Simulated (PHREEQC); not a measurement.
Dissolve 69 mmol/kgw NaHS, 5.7 mmol/kgw NaCl and 7.6 mmol/kgw NaAsO2 at 25 °C. Closed to the air; pH follows from the charge balance.

The numbers come from PHREEQC with the ion-association model, wateq4f.dat.

Question: The ionic strength comes out as 0.0887 mol/kgw. What activity coefficients do Na+, H2AsO3-, HAsO3-2, Cl-, AsS(OH)(HS)- get?

Answer: Na+ 0.79, H2AsO3- 0.79, HAsO3-2 0.39, Cl- 0.77, AsS(OH)(HS)- 0.79.

Precipitation was switched off in this run. With this much S-2 the pH rests on the database's HS-/S-2 constant; if that pK is higher, the solution is more alkaline. The database's pK near 12.9 for HS-/S-2 is now thought far too low, so its S-2 is overstated. The polysulfide entries of wateq4f.dat were taken out for this run.
